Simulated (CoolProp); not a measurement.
The fluid at 480.29 K and 0.207 MPa is throttled through a valve to 0.0367 MPa with no heat exchange. The same conditions are run with several fluids, on thermodynamics alone (safety and materials aside).

The numbers come from the reference Helmholtz-energy equation of state of each fluid (ethylbenzene: Zhou 2012; isopentane: Lemmon 2006; cyclohexane: Zhou 2014; sulfur dioxide: Gao 2016; R365MFC: Lemmon 2016) in CoolProp.

| fluid | temperature change (K) | final density (kg/m³) |
|---|---|---|
| ethylbenzene | -3.0 | 0.991 |
| isopentane | -1.1 | ? |
| cyclohexane | -1.6 | ? |
| sulfur dioxide | -1.6 | 0.591 |
| R365MFC | -1.1 | ? |

Problem. Complete the blanks.

Solution. 
- isopentane, final density (kg/m³): 0.667
- cyclohexane, final density (kg/m³): 0.780
- R365MFC, final density (kg/m³): 1.37
